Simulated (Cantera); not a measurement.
A freely propagating, adiabatic, planar premixed flame of C2H4 : O2 : N2 = 1 : 3.45 : 11.7 (molar parts), unburnt at 648 K and 0.133 bar; mixture-averaged transport, grid criteria slope 0.08 and curve 0.16, no radiation.

Detailed kinetics in Cantera: GRI-Mech 3.0 (53 species, 325 reactions). GRI-Mech 3.0 was tuned for natural gas; its chemistry of ethylene as a main component is partial and can be far from experiment. Burning velocities carry a grid error of a few per cent, more on coarse grids.

x: mole fraction of selected species; z is measured from the peak of heat release.

```json
[
 {"z (mm)": "-4.78", "T (K)": "648", "u (m/s)": "3.63", "x C2H4": "0.0619", "x O2": "0.214", "x H2O": "6.72e-7", "x N2O": "<1e-8", "x C2H6": "<1e-8", "x HO2": "7.73e-8"},
 {"z (mm)": "-3.19", "T (K)": "648", "u (m/s)": "3.63", "x C2H4": "0.0619", "x O2": "0.213", "x H2O": "1.20e-5", "x N2O": "<1e-8", "x C2H6": "…", "x HO2": "1.75e-6"},
 {"z (mm)": "-2.39", "T (K)": "649", "u (m/s)": "3.63", "x C2H4": "0.0618", "x O2": "0.213", "x H2O": "7.93e-5", "x N2O": "<1e-8", "x C2H6": "…", "x HO2": "1.26e-5"},
 {"z (mm)": "-1.59", "T (K)": "656", "u (m/s)": "3.69", "x C2H4": "0.0615", "x O2": "0.212", "x H2O": "0.000887", "x N2O": "<1e-8", "x C2H6": "…", "x HO2": "0.000114"},
 {"z (mm)": "-0.797", "T (K)": "863", "u (m/s)": "4.92", "x C2H4": "0.0530", "x O2": "0.194", "x H2O": "0.0168", "x N2O": "<1e-8", "x C2H6": "…", "x HO2": "0.000539"},
 {"z (mm)": "-0.398", "T (K)": "1244", "u (m/s)": "7.23", "x C2H4": "0.0331", "x O2": "0.157", "x H2O": "0.0441", "x N2O": "<1e-8", "x C2H6": "…", "x HO2": "0.000723"},
 {"z (mm)": "0", "T (K)": "1644", "u (m/s)": "9.74", "x C2H4": "0.00970", "x O2": "0.112", "x H2O": "0.0727", "x N2O": "<1e-8", "x C2H6": "…", "x HO2": "0.000342"},
 {"z (mm)": "0.398", "T (K)": "1858", "u (m/s)": "11.1", "x C2H4": "0.00101", "x O2": "0.0819", "x H2O": "0.0890", "x N2O": "1.18e-8", "x C2H6": "…", "x HO2": "6.03e-5"},
 {"z (mm)": "0.797", "T (K)": "1912", "u (m/s)": "11.5", "x C2H4": "4.33e-5", "x O2": "0.0673", "x H2O": "0.0943", "x N2O": "1.75e-8", "x C2H6": "<1e-8", "x HO2": "6.49e-6"},
 {"z (mm)": "1.59", "T (K)": "1935", "u (m/s)": "11.6", "x C2H4": "4.02e-8", "x O2": "0.0571", "x H2O": "0.0934", "x N2O": "2.21e-8", "x C2H6": "<1e-8", "x HO2": "1.74e-6"},
 {"z (mm)": "3.19", "T (K)": "1958", "u (m/s)": "11.6", "x C2H4": "<1e-8", "x O2": "0.0515", "x H2O": "0.0894", "x N2O": "2.16e-8", "x C2H6": "<1e-8", "x HO2": "1.55e-6"},
 {"z (mm)": "6.38", "T (K)": "1983", "u (m/s)": "11.8", "x C2H4": "<1e-8", "x O2": "0.0492", "x H2O": "0.0883", "x N2O": "2.12e-8", "x C2H6": "<1e-8", "x HO2": "1.45e-6"},
 {"z (mm)": "12.8", "T (K)": "2019", "u (m/s)": "11.9", "x C2H4": "<1e-8", "x O2": "0.0483", "x H2O": "0.0897", "x N2O": "2.23e-8", "x C2H6": "<1e-8", "x HO2": "1.35e-6"}
]
```

**Question.** Fill in the missing entries.

**Answer.** 
- -3.19, x C2H6: 1.08e-8
- -2.39, x C2H6: 1.33e-7
- -1.59, x C2H6: 3.81e-6
- -0.797, x C2H6: 0.000159
- -0.398, x C2H6: 0.000123
- 0, x C2H6: 1.57e-5
- 0.398, x C2H6: 3.08e-7
